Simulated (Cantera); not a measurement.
A closed system holds: 1 mol CO, 0.049 mol NH₃, equilibrated at 1477 °C and 0.585 Torr.

Cantera equilibrium calculation (NASA polynomials, part measured and part estimated; ideal gas, pure solids and liquids). Candidate condensed phases: C, C₆H₆, C₇H₈, C₈H₁₈, H₂O; 136 gas species. Equilibrium is a limit: real reactors are often held back by kinetics, nucleation or transport.

Base state: CO 0.910, H₂ 0.0658, N₂ 0.0223, H 0.00214 (mole fractions); condensed: gas only.

What changes in the equilibrium state with this change: CO replaced by acetone?


```
species            before     after
----------------  -------  --------
H₂                 0.0658     0.743
CO                  0.910     0.243
H                 0.00214   0.00718
N₂                 0.0223   0.00579
C₂H₂ (acetylene)  3.30e-9   8.54e-5
HCN               3.83e-6  0.000314
HNC               1.29e-7   1.06e-5
C(graphite), mol        0      2.00
```
The feed counts by its element totals alone.

What changes in the equilibrium state with this change: NH₃ from 0.049 to 0.088 mol?


```
species   before    after
-------  -------  -------
CO         0.910    0.849
H₂        0.0658    0.111
N₂        0.0223   0.0374
H        0.00214  0.00277
```
